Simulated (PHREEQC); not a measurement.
Part of a PHREEQC output (ion-association model, wateq4f.dat) (species under 1e-09 mol/kgw left out):

```
Initial solution 1.

-----------------------------Solution composition------------------------------

	Elements           Molality       Moles

	Cu(2)             2.700e-02   2.700e-02
	N(5)              1.480e-01   1.480e-01
	Na                4.200e-02   4.200e-02
	S(6)              2.100e-02   2.100e-02

----------------------------Description of solution----------------------------

                                       pH  =   1.182      Charge balance
                                       pe  =   4.000
                        Activity of water  =   0.995
                 Ionic strength (mol/kgw)  =   2.031e-01
                       Mass of water (kg)  =   1.000e+00
                 Total alkalinity (eq/kg)  =  -9.400e-02
                       Temperature (°C)  =   9.80
                  Electrical balance (eq)  =   4.163e-17
 Percent error, 100*(Cat-|An|)/(Cat+|An|)  =   0.00
                               Iterations  =   8
                                  Total H  = 1.111064e+02
                                  Total O  = 5.603422e+01

----------------------------Distribution of species----------------------------

                                               Log       Log       Log    mole V
   Species          Molality    Activity  Molality  Activity     Gamma  cm³/mol

   H+              8.216e-02   6.578e-02    -1.085    -1.182    -0.097      0.00
   H2O             5.551e+01   9.946e-01     1.744    -0.002     0.000     18.02
Cu(2)         2.700e-02
   Cu+2            2.438e-02   8.132e-03    -1.613    -2.090    -0.477     (0)
   CuSO4           2.622e-03   2.747e-03    -2.581    -2.561     0.020     (0)
   CuOH+           1.702e-09   1.230e-09    -8.769    -8.910    -0.141     (0)
N(5)          1.480e-01
   NO3-            1.480e-01   1.034e-01    -0.830    -0.985    -0.156     (0)
Na            4.200e-02
   Na+             4.165e-02   3.116e-02    -1.380    -1.506    -0.126     (0)
   NaSO4-          3.478e-04   2.608e-04    -3.459    -3.584    -0.125     (0)
S(6)          2.100e-02
   HSO4-           1.184e-02   8.673e-03    -1.927    -2.062    -0.135     (0)
   SO4-2           6.195e-03   1.848e-03    -2.208    -2.733    -0.525     (0)
   CuSO4           2.622e-03   2.747e-03    -2.581    -2.561     0.020     (0)
   NaSO4-          3.478e-04   2.608e-04    -3.459    -3.584    -0.125     (0)

------------------------------Saturation indices-------------------------------

  Phase               SI** log IAP   log K(282 K,   1 atm)

  Antlerite       -12.57     -4.28    8.29  Cu3(OH)4SO4
  Brochantite     -19.36     -4.02   15.34  Cu4(OH)6SO4
  Chalcanthite     -2.14     -4.83   -2.70  CuSO4:5H2O
  Cu(OH)2          -8.97      0.27    9.24  Cu(OH)2
  Cu2(OH)3NO3     -11.55     -1.63    9.92  Cu2(OH)3NO3
  CuOCuSO4        -17.48     -4.55   12.93  CuO:CuSO4
  CuSO4            -8.55     -4.82    3.72  CuSO4
  H2(g)           -10.36    -13.44   -3.08  H2
  H2O(g)           -1.93     -0.00    1.92  H2O
  Langite         -22.37     -4.02   18.35  Cu4(OH)6SO4:H2O
  Mirabilite       -3.91     -5.77   -1.86  Na2SO4:10H2O
  O2(g)           -67.90    -70.66   -2.76  O2
  Tenorite         -7.95      0.27    8.22  CuO
  Thenardite       -5.59     -5.75   -0.16  Na2SO4

**For a gas, SI = log10(fugacity). Fugacity = pressure * phi / 1 atm.
  For ideal gases, phi = 1.
```

### Question
What share of the Cu does its main species hold, and what mean charge does dissolved Cu carry?

### Answer
Cu+2 holds 90 % of the Cu; over all its species the charge per Cu is 1.81.

No solid was allowed to form. Complexes and solids missing from the database can't appear. Constants without temperature data keep their 25 °C values here. Rows of some solids may be left out of the saturation table. The pe isn't typed and stays at its default of 4, so the indices of metals, sulfur and redox gases mean little. Solids whose constants lack an enthalpy keep their 25 °C log K in the table.
